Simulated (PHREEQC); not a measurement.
Make-up at 72 °C: 0.0012 mol Pb(NO3)2, 0.00017 mol CuCl2 and 0.00095 mol H2SO4 per kg of water. Closed to the air; pH follows from the charge balance.

Equilibrium calculation in PHREEQC: ion-association model, phreeqc.dat.

Question: Give the saturation index SI = log(IAP/K) of Anglesite (PbSO4), Pb(OH)2 (Pb(OH)2), before anything precipitates. Which could form?

Answer: Anglesite +1.02; Pb(OH)2 -4.29. Supersaturated: Anglesite. (pH 2.81.)

At this temperature some constants are extrapolated from 25 °C, and those without enthalpy data are left unchanged.

A positive SI says that a solid can form, not how fast.
